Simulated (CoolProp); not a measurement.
The fluid at 363.28 K and 2.39 MPa flows at 13 m/s in a round tube of 100 mm bore and 1.5 µm roughness, fully developed (64/Re and Nu = 3.66 if laminar; Colebrook and Gnielinski if turbulent). The same conditions are run with several fluids, on thermodynamics alone (safety and materials aside).

Computed with CoolProp (reference Helmholtz-energy equation of state of each fluid (CHF3 (R23): Penoncello 2003; propylene: Lemmon 2013; ammonia: Gao 2020)).

Question: Rank CHF3 (R23), propylene, ammonia by Reynolds number, highest first.

Answer: propylene (4700000), CHF3 (R23) (4340000), ammonia (1630000)

| fluid | Darcy friction factor | pressure drop (Pa/m) | heat-transfer coefficient (W/(m² K)) | mass flow (kg/h) |
|---|---|---|---|---|
| CHF3 (R23) | 0.00997 | 515 | 961 | 22500 |
| propylene | 0.00990 | 353 | 1550 | 15500 |
| ammonia | 0.0112 | 146 | 836 | 5680 |

Transport values come from each fluid's own correlations; those of propylene are estimates that may be off by 10 % or more.
